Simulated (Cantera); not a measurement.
Input (Python, Cantera):

```python
import numpy as np
import cantera as ct

gas = ct.Solution("gri30.yaml")
gas.TPX = 1625, 32000, {'CH4': 1, 'O2': 5, 'N2': 18.8}
reactor = ct.IdealGasReactor(gas, energy="on", clone=False)
net = ct.ReactorNet([reactor])
net.rtol, net.atol = 1e-08, 1e-16
show = ['CH4', 'O2', 'C2H4', 'H2O2', 'CH2O', 'OH', 'CH3']
times = np.geomspace(6e-06, 1, 13)

steps = ct.SolutionArray(gas, extra=["t"])
rows = []
print(f"{'t/s':>10s}{'T/K':>9s}{'P/Pa':>11s}" + "".join(f"{s:>11s}" for s in show))
for t in times:
    while net.time < t:
        t_next = net.step()
        steps.append(gas.state, t=t_next)
    rows.append([np.interp(t, steps.t, y) for y in (steps.T, steps.P, *steps(*show).X.T)])
    print(f"{t:10.3e}{rows[-1][0]:9.1f}{rows[-1][1]:11.4g}" + "".join(f"{x:11.3e}" for x in rows[-1][2:]))
rate = np.gradient(steps.T, steps.t)
print("integrator steps:", len(steps.t))
if steps.T.max() > steps.T[0] + 200:
    print(f"time of steepest temperature rise: {steps.t[rate.argmax()]:.4e} s")
gas.TPX = 1625, 32000, {'CH4': 1, 'O2': 5, 'N2': 18.8}
gas.equilibrate("UV")
print(f"equilibrium (UV): T = {gas.T:.1f} K  " + "  ".join(f"{s} {gas[s].X[0]:.3e}" for s in show))
```

Output:

```
       t/s      T/K       P/Pa        CH4         O2       C2H4       H2O2       CH2O         OH        CH3
 6.000e-06   1625.0    3.2e+04  4.032e-02  2.016e-01  4.929e-13  9.744e-10  6.557e-09  7.208e-08  7.387e-07
 1.634e-05   1625.0    3.2e+04  4.032e-02  2.016e-01  2.529e-11  4.753e-09  6.230e-08  1.112e-07  2.469e-06
 4.451e-05   1625.0    3.2e+04  4.031e-02  2.016e-01  8.926e-10  1.696e-08  5.597e-07  1.739e-07  7.787e-06
 1.212e-04   1624.9    3.2e+04  4.029e-02  2.016e-01  2.930e-08  4.892e-08  5.252e-06  4.055e-07  2.681e-05
 3.302e-04   1625.1    3.2e+04  4.011e-02  2.015e-01  1.577e-06  1.292e-07  6.489e-05  1.870e-06  1.320e-04
 8.993e-04   2169.7    4.4e+04  3.562e-04  1.335e-01  9.854e-06  2.544e-07  1.461e-04  9.817e-03  1.590e-04
 2.449e-03   2479.2  4.943e+04  2.306e-19  1.162e-01  2.767e-29  1.033e-07  1.952e-12  1.296e-02  3.753e-18
 6.672e-03   2493.1  4.964e+04  2.274e-19  1.151e-01  2.139e-29  1.179e-07  1.786e-12  1.229e-02  3.426e-18
 1.817e-02   2484.5  4.945e+04  2.092e-19  1.126e-01  1.841e-29  1.148e-07  1.681e-12  1.192e-02  3.081e-18
 4.949e-02   2476.0  4.926e+04  1.925e-19  1.102e-01  1.583e-29  1.118e-07  1.584e-12  1.157e-02  2.772e-18
 1.348e-01   2474.2  4.922e+04  1.890e-19  1.097e-01  1.532e-29  1.112e-07  1.564e-12  1.149e-02  2.709e-18
 3.672e-01   2474.2  4.922e+04  1.890e-19  1.097e-01  1.532e-29  1.112e-07  1.564e-12  1.149e-02  2.709e-18
 1.000e+00   2474.2  4.922e+04  1.890e-19  1.097e-01  1.532e-29  1.112e-07  1.564e-12  1.149e-02  2.709e-18
integrator steps: 1719
time of steepest temperature rise: 8.9367e-04 s
equilibrium (UV): T = 2474.2 K  CH4 2.844e-19  O2 1.097e-01  C2H4 1.956e-29  H2O2 1.112e-07  CH2O 1.564e-12  OH 1.149e-02  CH3 4.076e-18
```

Model: GRI-Mech 3.0 (53 species, 325 reactions), integrated in Cantera.
